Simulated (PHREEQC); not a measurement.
**City or well water: speciation**

Model water analysis in mmol/kgw, 25 °C, pH 8.1, pe -0.7: Na 8.42; K 0.0382; Ca 0.367; Mg 0.663; Cl 0.759; S(6) 1.47; Alkalinity (meq/kgw) 6.85; Ba 0.02; B 0.00113; Fe(2) 0.0152; Br 0.00158; N(-3) 0.083.

Cl is adjusted to close the charge balance.
Valence states are taken as typed.

Model: ion-association model, phreeqc.dat, run in PHREEQC.

No solid was allowed to form.

### Question
Estimate the specific conductance.

### Answer
specific conductance 1000 µS/cm.

### Question
In which forms is N present?

### Answer
NH4+ 93 %, NH3 5.9 %, NH4SO4- 1.0 % of the N.

The solution is supersaturated, for example in Barite, Siderite, so a real one may precipitate; this is no full list. Species that the database lacks are ignored.
